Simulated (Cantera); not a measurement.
Feed: 1 mol CHF3, 0.12 mol HCl, 0.4 mol H2, equilibrated at 2848.15 K and 133 Pa.

Method: chemical equilibrium by Gibbs-energy minimisation in Cantera with the NASA 1993 tables (ideal gas, pure condensed phases). Candidate condensed phases: C, C6H6, C7H8, C8H18; 118 gas species. Equilibrium is a limit: real reactors are often held back by kinetics, nucleation or transport.

Base state: HF 0.501, F 0.330, H 0.0493, C3 0.0424, Cl 0.0341, CF 0.0273, C 0.00829, C2 0.00418 (mole fractions); condensed: C(graphite).

**Question.** What changes in the equilibrium state with this change: CHF3 replaced by CH3F?

**Answer.** 
```csv
species,before,after
H,0.0493,0.611
HF,0.501,0.232
H2,0.000347,0.0533
F,0.330,0.0123
CF,0.0273,0.00102
Cl,0.0341,0.0261
C3,0.0424,0.0424
CF2,0.00192,2.68e-6
C4H2,2.21e-7,3.39e-5
C2H2 (acetylene),1.36e-5,0.00208
"C(graphite), mol",0.386,0.353
```

**Question.** What changes in the equilibrium state with this change: pressure from 133 Pa to 1.70 Pa?

**Answer.** 
| species | before | after |
|---|---|---|
| F | 0.330 | 0.486 |
| H | 0.0493 | 0.295 |
| C | 0.00829 | 0.110 |
| HF | 0.501 | 0.0562 |
| CF | 0.0273 | 0.00678 |
| C3 | 0.0424 | 0.0159 |
| Cl | 0.0341 | 0.0219 |
| CF2 | 0.00192 | 8.96e-6 |
| C5 | 0.000478 | 5.09e-6 |
| C2H2 (acetylene) | 1.36e-5 | 1.75e-7 |
| HCl | 0.000349 | 1.71e-5 |
| C4 | 9.08e-5 | 5.74e-6 |
| C(graphite), mol | 0.386 | 0 |
